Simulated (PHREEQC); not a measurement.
Predominance of Ca at 40 °C: total Ca 2e-05 mol/kgw, in an inert sodium salt; pH is set by adding NaOH or an inert acid, and the ionic strength runs from 0.0011 to 0.46 mol/kgw over the map. No CO2 enters from the air. The second axis is log10 of total P in mol/kgw; Ca is present as Ca, under 0.21 atm of O2. The run lets Portlandite, Hydroxyapatite precipitate or redissolve, and no other solid.  Each point names the form that holds most of the Ca.

All values are PHREEQC results (ion-association model, wateq4f.dat), not measurements.

```
log total P | pH from 2 to 12 in steps of 0.83
  -1.2 | A A A A A A C C B B B B B
 -1.53 | A A A A A A C B B B B B B
 -1.87 | A A A A A A C B B B B B B
  -2.2 | A A A A A A A B B B B B B
 -2.53 | A A A A A A A B B B B B B
 -2.87 | A A A A A A A B B B B B B
  -3.2 | A A A A A A A A B B B B B
 -3.53 | A A A A A A A A B B B B B
 -3.87 | A A A A A A A A B B B B B
  -4.2 | A A A A A A A A B B B B B
 -4.53 | A A A A A A A A A B B B B
 -4.87 | A A A A A A A A A B B B B
  -5.2 | A A A A A A A A A A B B B
```

Key: A = Ca+2, B = Hydroxyapatite (solid), C = CaHPO4 (aq).

Phases and species missing from the database can't appear, and slow reactions may keep a real system off this map. H3PO4, which wateq4f.dat lacks, is added to it with the constant of phreeqc.dat. At this temperature some constants are extrapolated from 25 °C, and those without enthalpy data are left unchanged.
